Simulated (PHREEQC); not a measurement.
Part of a PHREEQC output (ion-association model, phreeqc.dat) (species under 1e-09 mol/kgw left out):

```
Initial solution 1.

-----------------------------Solution composition------------------------------

	Elements           Molality       Moles

	Al                1.208e-03   1.208e-03
	Ca                7.385e-04   7.385e-04
	Cl                3.300e-02   3.300e-02
	K                 4.782e-03   4.782e-03
	Li                4.035e-05   4.035e-05
	Mg                1.950e-03   1.950e-03
	Mn(2)             2.730e-05   2.730e-05
	Na                8.526e-02   8.526e-02
	S(6)              3.248e-02   3.248e-02

----------------------------Description of solution----------------------------

                                       pH  =   3.500
                                       pe  =   8.500
    Specific Conductance (µS/cm,  26°C)  = 9033
                        Density (g/cm³)  =   1.00228
                               Volume (L)  =   1.00426
                        Activity of water  =   0.997
                 Ionic strength (mol/kgw)  =   1.174e-01
                       Mass of water (kg)  =   1.000e+00
                 Total alkalinity (eq/kg)  =  -7.532e-04
                       Temperature (°C)  =  26.00
                  Electrical balance (eq)  =   1.929e-03
 Percent error, 100*(Cat-|An|)/(Cat+|An|)  =   1.07
                               Iterations  =   8
                                  Total H  = 1.110132e+02
                                  Total O  = 5.563613e+01

----------------------------Distribution of species----------------------------

                                               Log       Log       Log    mole V
   Species          Molality    Activity  Molality  Activity     Gamma  cm³/mol

   H+              3.863e-04   3.162e-04    -3.413    -3.500    -0.087      0.00
   H2O             5.551e+01   9.974e-01     1.744    -0.001     0.000     18.07
Al            1.208e-03
   AlSO4+          8.333e-04   6.377e-04    -3.079    -3.195    -0.116     (0)
   Al(SO4)2-       2.394e-04   1.832e-04    -3.621    -3.737    -0.116     (0)
   Al+3            1.334e-04   2.202e-05    -3.875    -4.657    -0.783    -41.10
   AlOH+2          2.006e-06   7.361e-07    -5.698    -6.133    -0.435    -27.10
   AlHSO4+2        5.080e-08   1.804e-08    -7.294    -7.744    -0.450     (0)
   Al(OH)2+        2.550e-08   1.984e-08    -7.593    -7.702    -0.109     (0)
Ca            7.385e-04
   Ca+2            4.647e-04   1.732e-04    -3.333    -3.761    -0.429    -17.37
   CaSO4           2.731e-04   2.805e-04    -3.564    -3.552     0.012      7.54
   CaHSO4+         7.664e-07   5.916e-07    -6.116    -6.228    -0.112     (0)
Cl            3.300e-02
   Cl-             3.300e-02   2.490e-02    -1.481    -1.604    -0.122     18.39
   MnCl+           8.250e-07   6.375e-07    -6.084    -6.196    -0.112     -2.67
   MnCl2           6.745e-09   6.929e-09    -8.171    -8.159     0.012     84.68
K             4.782e-03
   K+              4.501e-03   3.385e-03    -2.347    -2.470    -0.124      9.29
   KSO4-           2.811e-04   2.188e-04    -3.551    -3.660    -0.109     34.42
Li            4.035e-05
   Li+             3.879e-05   3.050e-05    -4.411    -4.516    -0.104     -1.15
   LiSO4-          1.558e-06   1.204e-06    -5.807    -5.919    -0.112     (0)
Mg            1.950e-03
   Mg+2            1.068e-03   4.165e-04    -2.971    -3.380    -0.409    -21.12
   MgSO4           8.816e-04   9.058e-04    -3.055    -3.043     0.012      5.87
Mn(2)         2.730e-05
   Mn+2            1.645e-05   6.284e-06    -4.784    -5.202    -0.418    -18.00
   MnSO4           1.002e-05   1.030e-05    -4.999    -4.987     0.012     22.11
   MnCl+           8.250e-07   6.375e-07    -6.084    -6.196    -0.112     -2.67
   MnCl2           6.745e-09   6.929e-09    -8.171    -8.159     0.012     84.68
Na            8.526e-02
   Na+             8.155e-02   6.325e-02    -1.089    -1.199    -0.110     -1.01
   NaSO4-          3.706e-03   2.885e-03    -2.431    -2.540    -0.109     16.54
S(6)          3.248e-02
   SO4-2           2.564e-02   9.042e-03    -1.591    -2.044    -0.453     15.82
   NaSO4-          3.706e-03   2.885e-03    -2.431    -2.540    -0.109     16.54
   MgSO4           8.816e-04   9.058e-04    -3.055    -3.043     0.012      5.87
   AlSO4+          8.333e-04   6.377e-04    -3.079    -3.195    -0.116     (0)
   HSO4-           3.681e-04   2.841e-04    -3.434    -3.546    -0.112     40.63
   KSO4-           2.811e-04   2.188e-04    -3.551    -3.660    -0.109     34.42
   CaSO4           2.731e-04   2.805e-04    -3.564    -3.552     0.012      7.54
   Al(SO4)2-       2.394e-04   1.832e-04    -3.621    -3.737    -0.116     (0)
   MnSO4           1.002e-05   1.030e-05    -4.999    -4.987     0.012     22.11
   LiSO4-          1.558e-06   1.204e-06    -5.807    -5.919    -0.112     (0)
   CaHSO4+         7.664e-07   5.916e-07    -6.116    -6.228    -0.112     (0)
   AlHSO4+2        5.080e-08   1.804e-08    -7.294    -7.744    -0.450     (0)

------------------------------Saturation indices-------------------------------

  Phase               SI** log IAP   log K(299 K,   1 atm)

  Al(OH)3(a)       -4.90      5.84   10.74  Al(OH)3
  Alunite           1.99      0.46   -1.52  KAl3(SO4)2(OH)6
  Gibbsite         -2.21      5.84    8.05  Al(OH)3
  Gypsum           -1.23     -5.81   -4.58  CaSO4:2H2O
  H2(g)           -24.05    -27.15   -3.10  H2
  H2O(g)           -1.48     -0.00    1.48  H2O
  Halite           -4.37     -2.80    1.57  NaCl
  Hausmannite     -31.39     29.39   60.78  Mn3O4
  Manganite       -11.54     13.80   25.34  MnOOH
  O2(g)           -34.85    -37.75   -2.90  O2
  Pyrochroite     -13.40      1.80   15.20  Mn(OH)2
  Pyrolusite      -15.43     25.79   41.22  MnO2:H2O
  Sylvite          -4.98     -4.07    0.90  KCl

**For a gas, SI = log10(fugacity). Fugacity = pressure * phi / 1 atm.
  For ideal gases, phi = 1.
```

What share of the S does its main species hold, and what mean charge does dissolved S carry?

SO4-2 holds 79 % of the S; over all its species the charge per S is -1.69.

No solid was allowed to form. Rows of some solids may be left out of the saturation table.
